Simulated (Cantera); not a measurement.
A Cantera script and its output.

```python
import numpy as np
import cantera as ct

gas = ct.Solution("gri30.yaml")
gas.TPX = 2000, 500000, {'CH4': 1, 'H2O': 1.9}
reactor = ct.IdealGasConstPressureReactor(gas, energy="off", clone=False)
net = ct.ReactorNet([reactor])
net.rtol, net.atol = 1e-08, 1e-18
show = ['CH4', 'H2O', 'H2O2', 'C2H2', 'O', 'C2H', 'CH2O']
times = np.geomspace(5e-06, 300, 10)

steps = ct.SolutionArray(gas, extra=["t"])
rows = []
print(f"{'t/s':>10s}{'T/K':>9s}{'P/Pa':>11s}" + "".join(f"{s:>11s}" for s in show))
for t in times:
    while net.time < t:
        t_next = net.step()
        steps.append(gas.state, t=t_next)
    rows.append([np.interp(t, steps.t, y) for y in (steps.T, steps.P, *steps(*show).X.T)])
    print(f"{t:10.3e}{rows[-1][0]:9.1f}{rows[-1][1]:11.4g}" + "".join(f"{x:11.3e}" for x in rows[-1][2:]))
rate = np.gradient(steps.T, steps.t)
print("integrator steps:", len(steps.t))
if steps.T.max() > steps.T[0] + 200:
    print(f"time of steepest temperature rise: {steps.t[rate.argmax()]:.4e} s")
gas.TPX = 2000, 500000, {'CH4': 1, 'H2O': 1.9}
gas.equilibrate("TP")
print(f"equilibrium (TP): T = {gas.T:.1f} K  " + "  ".join(f"{s} {gas[s].X[0]:.3e}" for s in show))
```

Output:

```
       t/s      T/K       P/Pa        CH4        H2O       H2O2       C2H2          O        C2H       CH2O
 5.000e-06   2000.0      5e+05  3.126e-01  6.469e-01  7.754e-10  7.348e-04  7.220e-08  2.052e-08  1.437e-04
 3.658e-05   2000.0      5e+05  1.718e-01  5.714e-01  5.779e-10  4.915e-02  3.984e-08  1.265e-06  1.096e-04
 2.676e-04   2000.0      5e+05  5.394e-02  4.803e-01  3.366e-10  9.230e-02  2.078e-08  2.100e-06  2.284e-05
 1.957e-03   2000.0      5e+05  2.222e-02  3.565e-01  1.537e-10  6.367e-02  1.647e-08  1.312e-06  5.488e-06
 1.432e-02   2000.0      5e+05  8.531e-03  2.095e-01  4.050e-11  1.117e-02  1.229e-08  2.002e-07  1.002e-06
 1.048e-01   2000.0      5e+05  5.270e-05  1.721e-01  2.557e-11  7.985e-07  1.077e-08  1.383e-11  2.475e-07
 7.663e-01   2000.0      5e+05  2.898e-07  1.720e-01  2.560e-11  6.733e-11  1.079e-08  1.167e-15  2.440e-07
 5.606e+00   2000.0      5e+05  2.898e-07  1.720e-01  2.560e-11  6.733e-11  1.079e-08  1.167e-15  2.440e-07
 4.101e+01   2000.0      5e+05  2.898e-07  1.720e-01  2.560e-11  6.733e-11  1.079e-08  1.167e-15  2.440e-07
 3.000e+02   2000.0      5e+05  2.898e-07  1.720e-01  2.560e-11  6.733e-11  1.079e-08  1.167e-15  2.440e-07
integrator steps: 1994
equilibrium (TP): T = 2000.0 K  CH4 3.313e-07  H2O 1.720e-01  H2O2 2.560e-11  C2H2 7.806e-11  O 1.079e-08  C2H 1.353e-15  CH2O 2.440e-07
```

Cantera simulation using GRI-Mech 3.0 (53 species, 325 reactions); the numbers are that mechanism's predictions, not measurements.
